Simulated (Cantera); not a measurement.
Standard-state values (1 bar) from the NASA 1993 polynomials, evaluated with Cantera. Values are per mole of reaction as written; species without (g) are pure solids or liquids, kept so even where they would boil at 1 bar.

Q: Between 350 and 750 K, where is each reaction favourable under standard conditions?
- 2 K + H2S(g) ⇌ 2 H(g) + K2S

A: 
- 2 K + H2S(g) ⇌ 2 H(g) + K2S: ΔG° is 77 kJ at 350 K and 73 kJ at 750 K; it stays positive (K < 1). ΔH° is 86 kJ and ΔS° 16 J/K at 750 K.
